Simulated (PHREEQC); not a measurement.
KOH is added in steps, without added water, to 1 kg of water holding 1.3 mmol/kgw K2CO3, 0.21 mmol/kgw H4SiO4 and 23 mmol/kgw KH2PO4, at 69 °C. O2 is buffered at 0.21 atm. CO2 from the air is kept out. The run lets SiO2(a) precipitate or redissolve, and no other solid.

Base run: PHREEQC, ion-association model, wateq4f.dat. Each further column changes one thing. The table gives pH.

| KOH added (mol) | base | KH2PO4 left out | K2CO3 replaced by K2SO4 at the same molality | K2CO3 replaced by NH4HCO3 at the same molality | no solid may form |
|---|---|---|---|---|---|
| 0 | 5.91 | 9.68 | 4.65 | 5.58 | 5.91 |
| 0.0035 | 6.35 | 10.36 | 6.12 | 6.21 | 6.35 |
| 0.007 | 6.63 | 10.63 | 6.49 | 6.53 | 6.63 |
| 0.0105 | 6.87 | 10.79 | 6.76 | 6.78 | 6.87 |
| 0.01225 | 7.00 | 10.86 | 6.88 | 6.90 | 7.00 |
| 0.01575 | 7.28 | 10.96 | 7.15 | 7.16 | 7.28 |
| 0.01925 | 7.73 | 11.04 | 7.51 | 7.49 | 7.73 |
| 0.02275 | 9.39 | 11.11 | 8.56 | 8.16 | 9.39 |
| 0.02625 | 10.13 | 11.17 | 10.07 | 9.70 | 10.13 |
| 0.02975 | 10.42 | 11.22 | 10.40 | (withheld) | 10.42 |
| 0.0315 | 10.51 | 11.24 | 10.50 | 10.36 | 10.51 |
| 0.035 | 10.66 | 11.29 | 10.65 | (withheld) | 10.66 |
| 0.0385 | 10.77 | 11.32 | 10.77 | (withheld) | 10.77 |
| 0.042 | 10.86 | 11.36 | 10.86 | 10.80 | 10.86 |

**Question.** Some entries are withheld; supply them.

**Answer.** 
- 0.02975, K2CO3 replaced by NH4HCO3 at the same molality: 10.22
- 0.035, K2CO3 replaced by NH4HCO3 at the same molality: 10.56
- 0.0385, K2CO3 replaced by NH4HCO3 at the same molality: 10.69

H3PO4, which wateq4f.dat lacks, is added to it with the constant of phreeqc.dat. At this temperature some constants are extrapolated from 25 °C, and those without enthalpy data are left unchanged.
